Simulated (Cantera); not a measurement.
**Adiabatic ignition**

An adiabatic, constant-volume homogeneous reactor starts with CH4 : C2H6 : O2 : N2 = 1 : 0.19 : 4.1 : 15.4 (molar parts), at 1275 K and 12.0 bar.

Model: GRI-Mech 3.0 (53 species, 325 reactions), integrated in Cantera. The pressure lies above the range GRI-Mech 3.0 was tuned for (to about 10 atm).

```csv
t (s),T (K),P (bar),x CH4,x C2H6,x O2,x H2O2,x CH2O,x CH2
3.00e-6,1275,12.0,0.0483,0.00918,0.198,9.07e-10,2.48e-8,<1e-12
1.23e-5,1275,12.0,0.0483,0.00918,0.198,2.47e-8,4.16e-7,<1e-12
5.04e-5,1275,12.0,0.0483,0.00916,0.198,7.65e-7,9.62e-6,2.59e-12
0.000206,1300,12.3,0.0459,0.00747,0.195,9.98e-5,0.00151,2.64e-9
0.000845,2752,26.2,<1e-12,<1e-12,0.0608,1.68e-6,1.03e-10,<1e-12
0.00346,2748,26.2,<1e-12,<1e-12,0.0599,1.66e-6,1.01e-10,<1e-12
0.0142,2748,26.2,<1e-12,<1e-12,0.0599,1.66e-6,1.01e-10,<1e-12
0.0582,2748,26.2,<1e-12,<1e-12,0.0599,1.66e-6,1.01e-10,<1e-12
0.238,2748,26.2,<1e-12,<1e-12,0.0599,1.66e-6,1.01e-10,<1e-12
0.976,2748,26.2,<1e-12,<1e-12,0.0599,1.66e-6,1.01e-10,<1e-12
4.00,2748,26.2,<1e-12,<1e-12,0.0599,1.66e-6,1.01e-10,<1e-12
```
x: mole fraction; the columns are a selection and need not sum to one.

```yaml
time_of_steepest_temperature_rise: 0.263 ms
temperature at 4.00 s: 2748 K
equilibrium_temperature: 2748 K
x(CH4) at 4.00 s: <1e-12 (gas-phase equilibrium <1e-12)
x(C2H6) at 4.00 s: <1e-12 (gas-phase equilibrium <1e-12)
x(O2) at 4.00 s: 0.0599 (gas-phase equilibrium 0.0599)
```
